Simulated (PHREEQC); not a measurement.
PHREEQC input (ion-association model, wateq4f.dat):

```
SOLUTION_SPECIES
  PO4-3 + 3H+ = H3PO4  # constants of phreeqc.dat
    -log_k 21.721
    -delta_h -10.1 kJ
SOLUTION 1
  temp 25
  units mol/kgw
  pH 7 charge
  P 0.083
  K 0.083
  S(6) 0.03726
  Ag 0.00052
END
```

Output (species under 1e-08 mol/kgw left out):

```
Initial solution 1.

-----------------------------Solution composition------------------------------

	Elements           Molality       Moles

	Ag                5.200e-04   5.200e-04
	K                 8.300e-02   8.300e-02
	P                 8.300e-02   8.300e-02
	S(6)              3.726e-02   3.726e-02

----------------------------Description of solution----------------------------

                                       pH  =   1.919      Charge balance
                                       pe  =   4.000
                        Activity of water  =   0.996
                 Ionic strength (mol/kgw)  =   1.155e-01
                       Mass of water (kg)  =   1.000e+00
                 Total alkalinity (eq/kg)  =  -7.400e-02
                       Temperature (°C)  =  25.00
                  Electrical balance (eq)  =  -1.166e-15
 Percent error, 100*(Cat-|An|)/(Cat+|An|)  =  -0.00
                               Iterations  =  11
                                  Total H  = 1.112524e+02
                                  Total O  = 5.598726e+01

----------------------------Distribution of species----------------------------

                                               Log       Log       Log    mole V
   Species          Molality    Activity  Molality  Activity     Gamma  cm³/mol

   H+              1.471e-02   1.206e-02    -1.832    -1.919    -0.086      0.00
   H2O             5.551e+01   9.964e-01     1.744    -0.002     0.000     18.07
Ag            5.200e-04
   Ag+             4.527e-04   3.501e-04    -3.344    -3.456    -0.112     (0)
   AgSO4-          6.727e-05   5.201e-05    -4.172    -4.284    -0.112     (0)
K             8.300e-02
   K+              7.892e-02   5.946e-02    -1.103    -1.226    -0.123     (0)
   KSO4-           4.084e-03   3.184e-03    -2.389    -2.497    -0.108     (0)
   KHPO4-          2.111e-08   1.646e-08    -7.675    -7.784    -0.108     (0)
P             8.300e-02
   H3PO4           4.764e-02   4.892e-02    -1.322    -1.310     0.012     (0)
   H2PO4-          3.536e-02   2.756e-02    -1.451    -1.560    -0.108     (0)
   HPO4-2          3.955e-07   1.420e-07    -6.403    -6.848    -0.445     (0)
   KHPO4-          2.111e-08   1.646e-08    -7.675    -7.784    -0.108     (0)
S(6)          3.726e-02
   SO4-2           2.146e-02   7.620e-03    -1.668    -2.118    -0.450     (0)
   HSO4-           1.165e-02   8.931e-03    -1.934    -2.049    -0.115     (0)
   KSO4-           4.084e-03   3.184e-03    -2.389    -2.497    -0.108     (0)
   AgSO4-          6.727e-05   5.201e-05    -4.172    -4.284    -0.112     (0)

------------------------------Saturation indices-------------------------------

  Phase               SI** log IAP   log K(298 K,   1 atm)

  Ag2O            -15.66     -3.08   12.58  Ag2O
  Ag3PO4          -10.09    -27.64  -17.55  Ag3PO4
  AgMetal           6.05     -7.46  -13.51  Ag
  H2(g)           -11.84    -14.99   -3.15  H2
  H2O(g)           -1.51     -0.00    1.51  H2O
  O2(g)           -59.52    -62.41   -2.89  O2

**For a gas, SI = log10(fugacity). Fugacity = pressure * phi / 1 atm.
  For ideal gases, phi = 1.
```

This is a speciation only: nothing precipitates in the calculation. Species that the database lacks are ignored. H3PO4, which wateq4f.dat lacks, is added to it with the constant of phreeqc.dat. The database has no phosphate complexes of Ag. Rows of some solids may be left out of the saturation table. The pe isn't typed and stays at its default of 4, so the indices of metals, sulfur and redox gases mean little.
